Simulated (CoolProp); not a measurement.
A single-stage vapour-compression cycle with the fluid: evaporating at 239.15 K (dew point), condensing at 284.15 K (bubble point), superheat 0 K, subcooling 0 K, compressor efficiency 0.6, no pressure losses. The same conditions are run with several fluids, on thermodynamics alone (safety and materials aside).

Model: reference Helmholtz-energy equation of state of each fluid (R404A: Lemmon 2003; cis-2-butene: Lemmon 2005; R124: de Vries 1995; trans-2-butene: Lemmon 2005; R507A: Lemmon 2003; R1234ze(E): Thol 2016), in CoolProp. Blends and air are pseudo-pure fits.

Question: Rank R404A, cis-2-butene, R124, trans-2-butene, R507A, R1234ze(E) by cooling COP, highest first.

Answer: cis-2-butene (2.76), trans-2-butene (2.74), R124 (2.64), R1234ze(E) (2.61), R507A (2.48), R404A (2.45)

```
fluid           pressure ratio  discharge temperature (K)  refrigerating effect (kJ/kg)  volumetric capacity (kJ/m³)
--------------  --------------  -------------------------  ----------------------------  ---------------------------
R404A                     4.98                      313.0                           131                         1180
cis-2-butene              7.23                      333.0                           354                          186
R124                      6.67                      312.5                           128                          326
trans-2-butene            6.88                      323.5                           338                          206
R507A                     4.83                      311.1                           128                         1230
R1234ze(E)                6.36                      310.5                           146                          429
```
